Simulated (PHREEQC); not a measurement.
Part of a PHREEQC output (ion-association model, wateq4f.dat) (species under 1e-09 mol/kgw left out):

```
Initial solution 1.

-----------------------------Solution composition------------------------------

	Elements           Molality       Moles

	F                 3.700e-02   3.700e-02
	Na                2.600e-03   2.600e-03
	P                 1.300e-03   1.300e-03

----------------------------Description of solution----------------------------

                                       pH  =   2.427      Charge balance
                                       pe  =   4.000
                        Activity of water  =   0.999
                 Ionic strength (mol/kgw)  =   6.639e-03
                       Mass of water (kg)  =   1.000e+00
                 Total alkalinity (eq/kg)  =  -3.570e-02
                       Temperature (°C)  =  25.00
                  Electrical balance (eq)  =  -5.207e-14
 Percent error, 100*(Cat-|An|)/(Cat+|An|)  =  -0.00
                               Iterations  =   9
                                  Total H  = 1.110507e+02
                                  Total O  = 5.551142e+01

----------------------------Distribution of species----------------------------

                                               Log       Log       Log    mole V
   Species          Molality    Activity  Molality  Activity     Gamma  cm³/mol

   H+              4.046e-03   3.745e-03    -2.393    -2.427    -0.033      0.00
   H2O             5.551e+01   9.993e-01     1.744    -0.000     0.000     18.07
F             3.700e-02
   HF              2.690e-02   2.694e-02    -1.570    -1.570     0.001     (0)
   F-              5.235e-03   4.796e-03    -2.281    -2.319    -0.038     (0)
   H2F2            1.889e-03   1.891e-03    -2.724    -2.723     0.001     (0)
   HF2-            5.411e-04   4.958e-04    -3.267    -3.305    -0.038     (0)
   NaF             6.563e-06   6.573e-06    -5.183    -5.182     0.001     (0)
Na            2.600e-03
   Na+             2.593e-03   2.381e-03    -2.586    -2.623    -0.037     (0)
   NaF             6.563e-06   6.573e-06    -5.183    -5.182     0.001     (0)
P             1.300e-03
   H2PO4-          8.630e-04   7.937e-04    -3.064    -3.100    -0.036     (0)
   H3PO4           4.370e-04   4.377e-04    -3.359    -3.359     0.001     (0)
   HPO4-2          1.844e-08   1.316e-08    -7.734    -7.881    -0.147     (0)

------------------------------Saturation indices-------------------------------

  Phase               SI** log IAP   log K(298 K,   1 atm)

  H2(g)           -12.85    -16.00   -3.15  H2
  H2O(g)           -1.51     -0.00    1.51  H2O
  O2(g)           -57.48    -60.37   -2.89  O2

**For a gas, SI = log10(fugacity). Fugacity = pressure * phi / 1 atm.
  For ideal gases, phi = 1.
```

### Question
What share of the P does its main species hold, and what mean charge does dissolved P carry?

### Answer
H2PO4- holds 66 % of the P; over all its species the charge per P is -0.66.

Precipitation was switched off in this run. wateq4f.dat counts part of the HF as a dimer, H2F2, which phreeqc.dat doesn't know; its constant is uncertain. H3PO4, which wateq4f.dat lacks, is added to it with the constant of phreeqc.dat. Rows of some solids may be left out of the saturation table. The pe isn't typed and stays at its default of 4, so the indices of metals, sulfur and redox gases mean little.
